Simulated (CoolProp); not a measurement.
The fluid at 298.15 K and 0.434 MPa expands adiabatically to 0.0349 MPa with isentropic efficiency 0.85. The same conditions are run with several fluids, on thermodynamics alone (safety and materials aside).

The numbers come from the reference Helmholtz-energy equation of state of each fluid (ammonia: Gao 2020; propylene: Lemmon 2013; CHF3 (R23): Penoncello 2003; C2F6 (R116): Lemmon 2006; carbonyl sulfide: Lemmon 2006) in CoolProp.

### Question
Rank ammonia, propylene, CHF3 (R23), C2F6 (R116), carbonyl sulfide by work (kJ/kg), highest first.

### Answer
ammonia (241), propylene (102), carbonyl sulfide (67.2), CHF3 (R23) (59.6), C2F6 (R116) (33.9)

| fluid | final temperature (K) | final phase | final density (kg/m³) |
|---|---|---|---|
| ammonia | 220.6 | two-phase, vapour fraction 0.927 | 0.354 |
| propylene | 217.6 | gas | 0.823 |
| CHF3 (R23) | 203.3 | gas | 1.46 |
| C2F6 (R116) | 248.3 | gas | 2.35 |
| carbonyl sulfide | 202.4 | two-phase, vapour fraction 0.967 | 1.31 |
